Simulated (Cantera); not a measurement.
Cantera with NASA thermochemical tables; ideal gases at 1 bar, condensed phases pure. Values are per mole of reaction as written; species without (g) are pure solids or liquids, kept so even where they would boil at 1 bar. NbO: taken at fixed stoichiometry.

2 NbO + N(g) = 2 Nb + NO₂(g), with ΔH° = 400.8 kJ and ΔS° = 67.6 J/K at 300 K.

Question: How far is the shortcut ΔG° ≈ ΔH°(300 K) − T·ΔS°(300 K) from the full temperature-dependent value at 2398, 2423, 2448, 2473, 2498, 2523, 2548, 2573 K?

Answer: 
```
T (K)  shortcut (kJ)  full (kJ)  difference (kJ)  difference in log10 K  condensed phases
-----  -------------  ---------  ---------------  ---------------------  ----------------
2398           238.7      300.2            -61.5                   1.34     NbO(l), Nb(s)
2423           237.0      301.2            -64.2                   1.39     NbO(l), Nb(s)
2448           235.3      302.3            -67.0                   1.43     NbO(l), Nb(s)
2473           233.6      303.4            -69.8                   1.47     NbO(l), Nb(s)
2498           231.9      304.5            -72.6                   1.52     NbO(l), Nb(s)
2523           230.2      305.6            -75.4                   1.56     NbO(l), Nb(s)
2548           228.5      306.7            -78.2                   1.60     NbO(l), Nb(s)
2573           226.9      307.8            -80.9                   1.64     NbO(l), Nb(s)
```
The shortcut ignores heat capacities and the phase changes listed.
